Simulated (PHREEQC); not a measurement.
Model water analysis in mg/L, 75 °C, pH 6.5, pe 11.3:

```json
[
 {"constituent": "Na", "mg/L": "0.0475"},
 {"constituent": "K", "mg/L": "0.00143"},
 {"constituent": "Ca", "mg/L": "0.118"},
 {"constituent": "Mg", "mg/L": "0.00457"},
 {"constituent": "Cl", "mg/L": "0.0559"},
 {"constituent": "S(6) as SO4", "mg/L": "0.076"},
 {"constituent": "Alkalinity as HCO3", "mg/L": "0.316"},
 {"constituent": "Ba", "mg/L": "0.00389"},
 {"constituent": "O(0) (dissolved oxygen)", "mg/L": "0.000459"},
 {"constituent": "Cd", "mg/L": "0.0249"}
]
```

Valence states are taken as typed.

All values are PHREEQC results (ion-association model, phreeqc.dat), not measurements.

```json
[
 {"quantity": "ionic strength (mol/kgw)", "before": "1.31e-5", "after": "1.01e-5"},
 {"quantity": "HCO3- (mol/kgw)", "before": "4.84e-6", "after": "4.84e-6"},
 {"quantity": "CO2 (mol/kgw)", "before": "3.20e-6", "after": "3.20e-6"},
 {"quantity": "CdOH+ (mol/kgw)", "before": "1.37e-9", "after": "1.37e-9"},
 {"quantity": "CO3-2 (mol/kgw)", "before": "1.16e-9", "after": "1.16e-9"},
 {"quantity": "SI of Otavite (CdCO3)", "before": "-3.51", "after": "-3.50"},
 {"quantity": "SI of Barite (BaSO4)", "before": "-4.15", "after": "-4.14"}
]
```

Q: What was changed between the two runs?
A) pH from 6.5 to 5.5 at the same alkalinity
B) Ca from 0.118 to 0.059 mg/L
C) temperature from 75 to 90 °C at the same typed pH

A: B, Ca from 0.118 to 0.059 mg/L

This is a speciation only: nothing precipitates in the calculation. At this temperature some constants are extrapolated from 25 °C, and those without enthalpy data are left unchanged.
